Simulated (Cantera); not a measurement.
A Cantera script and what it prints.

```python
import numpy as np
import cantera as ct

gas_names = """
    C CCL CCL2 CCL3 CCL4 CH CHCL CHCL3 CH2 CH2CL2 CH3 CH3CL CH4 C2 C2CL2 C2CL4 C2CL6 C2H C2HCL
    C2H2,acetylene C2H2,vinylidene C2H3,vinyl C2H4 C2H5 C2H6 C3 C3H3,propargyl C3H4,allene C3H4,propyne
    C3H4,cyclo- C3H5,allyl C3H6,propylene C3H6,cyclo- C3H7,n-propyl C3H7,i-propyl C3H8 C4 C4H2
    C4H4,1,3-cyclo- C4H6,butadiene C4H6,2-butyne C4H6,cyclo- C4H8,1-butene C4H8,cis2-buten
    C4H8,tr2-butene C4H8,isobutene C4H8,cyclo- C4H9,n-butyl C4H9,i-butyl C4H9,s-butyl C4H9,t-butyl
    C4H10,isobutane C4H10,n-butane C5 C5H6,1,3cyclo- C5H8,cyclo- C5H10,1-pentene C5H10,cyclo-
    C5H11,pentyl C5H11,t-pentyl C5H12,n-pentane C5H12,i-pentane CH3C(CH3)2CH3 C6H2 C6H5,phenyl C6H6
    C6H10,cyclo- C6H12,1-hexene C6H12,cyclo- C6H13,n-hexyl C7H7,benzyl C7H8 C7H14,1-heptene
    C7H15,n-heptyl C7H16,n-heptane C8H8,styrene C8H10,ethylbenz C8H16,1-octene C8H17,n-octyl
    C8H18,isooctane C8H18,n-octane C9H19,n-nonyl C10H8,naphthale C10H21,n-decyl C12H9,o-bipheny
    C12H10,bipheny CL CL2 H HCL H2 Si SiC SiC2 SiC4H12 SiCL SiCL2 SiCL3 SiCL4 SiH SiHCL3 SiH2 SiH2CL2
    SiH3 SiH3CL SiH4 Si2 Si2C Si3
""".split()
cond_names = """
    C(gr) C6H6(L) C7H8(L) C8H18(L),n-octa Si(cr) Si(L) SiC(b)
""".split()


def load(file, names, dense=False):
    # The tables refer to 1 bar. Condensed volumes are neglected.
    table = {s.name: s for s in ct.Species.list_from_file(file)}
    out = []
    for n in names:
        d = dict(table[n].input_data)
        d["thermo"] = dict(d["thermo"], **{"reference-pressure": 1e5})
        if dense:
            d["equation-of-state"] = {"model": "constant-volume", "density": "1e6 g/cm^3"}
        out.append(ct.Species.from_dict(d))
    return out


gas = ct.Solution(thermo="ideal-gas", species=load("nasa_gas.yaml", gas_names))
cond = {s.name: ct.Solution(thermo="fixed-stoichiometry", species=[s], name=s.name)
        for s in load("nasa_condensed.yaml", cond_names, dense=True)}
atoms = {
    'SiHCl3': {'Si': 1, 'H': 1, 'CL': 3},
    'C3H8': {'C': 3, 'H': 8},
    'H2': {'H': 2},
}
top_T = {'C(gr)': 4500, 'SiC(b)': 3050}  # K; cautious upper limits of use, not melting points


def equilibrate(T, P, feed):
    n = {}
    for name, mol in feed.items():
        for a, k in atoms[name].items():
            n[a] = n.get(a, 0.0) + k * mol
    gas.TPX = T, P, n
    mass = sum(n.values()) * gas.mean_molecular_weight
    gas.equilibrate("TP")
    valid = [c for c in cond.values() if c.min_temp <= T <= top_T.get(c.name, c.max_temp)]
    mix = ct.Mixture([(gas, mass / gas.mean_molecular_weight)] + [(c, 0.0) for c in valid])
    mix.T, mix.P = T, P
    mix.equilibrate("TP", solver="vcs", rtol=1e-11, max_steps=5000)
    return mix


results = []
T = 2173.15  # K
P = 1000  # Pa
for m in [0.0056, 0.0083, 0.012, 0.019, 0.028, 0.042, 0.063, 0.094, 0.14, 0.21]:
    feed = {'SiHCl3': 1, 'C3H8': m, 'H2': 34}  # mol
    mix = equilibrate(T, P, feed)
    results.append((T, P, feed, dict(zip(mix.species_names, mix.species_moles))))

top = {s: max(r[3][s] / sum(r[3][g] for g in gas_names) for r in results) for s in gas_names}
cols = sorted((s for s in top if top[s] > 0.001), key=lambda s: -top[s])[:8]
seen = [c for c in cond_names if any(r[3].get(c, 0) > 1e-12 for r in results)]
print("log10 of partial pressures in bar; condensed amounts in mol")
print(f"{'n(C3H8)':>10s}" + "".join(f"{s[:9]:>10s}" for s in cols + seen))
for T, P, feed, n in results:
    ng = sum(n[g] for g in gas_names)
    print(f"{feed['C3H8']:10.4g}" + "".join(f"{np.log10(max(n[s] / ng * P / 1e5, 1e-99)):10.3f}" for s in cols)
          + "".join(f"{n.get(c, 0):10.4g}" for c in seen))
```

It prints:

```
log10 of partial pressures in bar; condensed amounts in mol
   n(C3H8)        H2       HCL         H        Si     SiCL2        CL      SiCL    SiC(b)
    0.0056    -2.064    -3.193    -3.348    -3.766    -4.242    -4.613    -4.787         0
    0.0083    -2.064    -3.192    -3.348    -3.773    -4.247    -4.612    -4.793         0
     0.012    -2.064    -3.191    -3.348    -3.781    -4.253    -4.611    -4.800         0
     0.019    -2.064    -3.189    -3.348    -3.792    -4.261    -4.610    -4.810   0.01698
     0.028    -2.064    -3.188    -3.348    -3.805    -4.271    -4.608    -4.821   0.04456
     0.042    -2.064    -3.185    -3.348    -3.826    -4.288    -4.606    -4.840    0.0874
     0.063    -2.063    -3.181    -3.348    -3.860    -4.314    -4.602    -4.870    0.1515
     0.094    -2.062    -3.175    -3.347    -3.914    -4.357    -4.597    -4.919    0.2455
      0.14    -2.061    -3.166    -3.347    -4.007    -4.433    -4.588    -5.003     0.383
      0.21    -2.060    -3.153    -3.346    -4.185    -4.586    -4.576    -5.168    0.5818
```

Equilibrium computed with Cantera from the NASA thermochemical tables; the gas is ideal and each condensed phase is pure. The tables' values for SiCl are old estimates; treat these amounts as uncertain. Gases not in the tables: Si2H6 and higher silanes.
